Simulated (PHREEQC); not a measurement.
A solution holds 0.063 mol/kgw NaAsO2, 0.041 mol/kgw NH3 and 0.11 mol/kgw CaCl2, at 25 °C. Closed to the air; pH follows from the charge balance.

Equilibrium calculation in PHREEQC: ion-association model, wateq4f.dat.

This is a speciation only: nothing precipitates in the calculation.

Question: Predict the pH.

Answer: pH 10.92.

Question: In which forms is N present?

Answer: NH3 97 %, NH4+ 2.8 % of the N.

Complexes and solids missing from the database can't appear.
